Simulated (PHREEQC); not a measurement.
## Alkaline etch or developer: speciation

Make-up at 50 °C: 0.19 mol/kgw NH3 and 0.054 mol/kgw NaAlO2. Closed to the air; pH follows from the charge balance.

Computed with PHREEQC (ion-association model, phreeqc.dat).

Q: Give the saturation index SI = log(IAP/K) of Al(OH)3(a) (Al(OH)3), Gibbsite (Al(OH)3), before anything precipitates. Which could form?

A: Al(OH)3(a) -0.91; Gibbsite +1.57. Supersaturated: Gibbsite. (pH 10.54.)

Constants without temperature data keep their 25 °C values here.
